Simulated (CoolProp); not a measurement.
The fluid at 298.15 K and 0.00595 MPa expands adiabatically to 0.000403 MPa with isentropic efficiency 1. The same conditions are run with several fluids, on thermodynamics alone (safety and materials aside).

Model: reference Helmholtz-energy equation of state of each fluid (the fluoroketone C6F12O (FK-5-1-12): McLinden 2015; 1-butene: Lemmon 2005; R113: Marx 1992; R11: Jacobsen 1992), in CoolProp.

| fluid | work (kJ/kg) | final temperature (K) | final density (kg/m³) |
|---|---|---|---|
| the fluoroketone C6F12O (FK-5-1-12) | 20.2 | [?] | 0.0559 |
| 1-butene | 104 | 222.6 | [?] |
| R113 | [?] | 245.5 | [?] |
| R11 | 42.0 | 219.7 | [?] |

Problem. Fill in the missing entries.

Solution. 
- the fluoroketone C6F12O (FK-5-1-12), final temperature (K): 274.2
- 1-butene, final density (kg/m³): 0.0122
- R113, work (kJ/kg): 32.4
- R113, final density (kg/m³): 0.0370
- R11, final density (kg/m³): 0.0303
